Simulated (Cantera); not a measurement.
Predominance diagram of V at 900 K against the partial pressures of O₂ and N₂ (log10, bar). Standard-state values (1 bar) from the NASA 1993 polynomials, evaluated with Cantera. Candidates: V(s), VN(s), VO(s), V₂O₃(s), V₂O₄(s), V₂O₅(s). Only these pure phases compete in this equilibrium. VN, VO: taken at fixed stoichiometry. Not in the tables: V₃O₅ to V₆O₁₃, V₂N.

```
log p(N₂) \ log p(O₂)
        columns: -43, -40.6, -38.2, -35.8, -33.4, -31.1, -28.7, -26.3, -23.9, -21.5, -19.1, -16.7, -14.3, -11.9, -9.6, -7.2, -4.8, -2.4, 0
      0  A A A A A A A B B B B B C C C C D D D
   -1.9  A A A A A A A B B B B B C C C C D D D
   -3.7  A A A A A A B B B B B B C C C C D D D
   -5.6  A A A A A A B B B B B B C C C C D D D
   -7.4  A A A A A B B B B B B B C C C C D D D
   -9.3  A A A A E B B B B B B B C C C C D D D
  -11.1  A A A A E B B B B B B B C C C C D D D
    -13  A A A E E B B B B B B B C C C C D D D
  -14.9  A A E E E B B B B B B B C C C C D D D
  -16.7  F E E E E B B B B B B B C C C C D D D
  -18.6  F E E E E B B B B B B B C C C C D D D
  -20.4  F E E E E B B B B B B B C C C C D D D
  -22.3  F E E E E B B B B B B B C C C C D D D
  -24.1  F E E E E B B B B B B B C C C C D D D
    -26  F E E E E B B B B B B B C C C C D D D
```

A: VN(s); B: V₂O₃(s); C: V₂O₄(s); D: V₂O₅(s); E: VO(s); F: V(s).
